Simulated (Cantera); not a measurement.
Source: NASA polynomial tables (part measured, part estimated), evaluated in Cantera. Values are per mole of reaction as written; species without (g) are pure solids or liquids, kept so even where they would boil at 1 bar.

3 CaCl2 + 8 NH3(g) ⇌ 6 NH4Cl + 2 N(g) + 3 Ca(g), with ΔH° = 2346.6 kJ and ΔS° = -514.2 J/K at 300 K.

Problem. How far is the shortcut ΔG° ≈ ΔH°(300 K) − T·ΔS°(300 K) from the full temperature-dependent value at 548, 573, 598, 623, 648, 673, 698, 723, 748, 773 K?

Solution. 
```json
[
 {"T (K)": "548", "shortcut (kJ)": "2628.4", "full (kJ)": "2611.2", "difference (kJ)": "17.2", "difference in log10 K": "-1.64"},
 {"T (K)": "573", "shortcut (kJ)": "2641.2", "full (kJ)": "2620.5", "difference (kJ)": "20.7", "difference in log10 K": "-1.89"},
 {"T (K)": "598", "shortcut (kJ)": "2654.1", "full (kJ)": "2629.8", "difference (kJ)": "24.3", "difference in log10 K": "-2.12"},
 {"T (K)": "623", "shortcut (kJ)": "2666.9", "full (kJ)": "2638.9", "difference (kJ)": "28.0", "difference in log10 K": "-2.35"},
 {"T (K)": "648", "shortcut (kJ)": "2679.8", "full (kJ)": "2647.9", "difference (kJ)": "31.9", "difference in log10 K": "-2.57"},
 {"T (K)": "673", "shortcut (kJ)": "2692.6", "full (kJ)": "2656.7", "difference (kJ)": "35.9", "difference in log10 K": "-2.79"},
 {"T (K)": "698", "shortcut (kJ)": "2705.5", "full (kJ)": "2665.4", "difference (kJ)": "40.0", "difference in log10 K": "-3.00"},
 {"T (K)": "723", "shortcut (kJ)": "2718.3", "full (kJ)": "2674.0", "difference (kJ)": "44.3", "difference in log10 K": "-3.20"},
 {"T (K)": "748", "shortcut (kJ)": "2731.2", "full (kJ)": "2682.5", "difference (kJ)": "48.7", "difference in log10 K": "-3.40"},
 {"T (K)": "773", "shortcut (kJ)": "2744.0", "full (kJ)": "2690.8", "difference (kJ)": "53.3", "difference in log10 K": "-3.60"}
]
```
The shortcut ignores the heat-capacity change of the reaction.
